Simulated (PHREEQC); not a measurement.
# Alkaline etch or developer

Solution (20 °C): 1.7 mmol/kgw NaOH, 0.045 mmol/kgw NaAlO2 and 1.3 mmol/kgw Na2CO3. Closed to the air; pH follows from the charge balance.

All values are PHREEQC results (ion-association model, phreeqc.dat), not measurements.

Question: Give the saturation index SI = log(IAP/K) of Gibbsite (Al(OH)3), Al(OH)3(a) (Al(OH)3), before anything precipitates. Which could form?

Answer: Gibbsite -0.96; Al(OH)3(a) -3.70. All of them are undersaturated. (pH 11.38.)
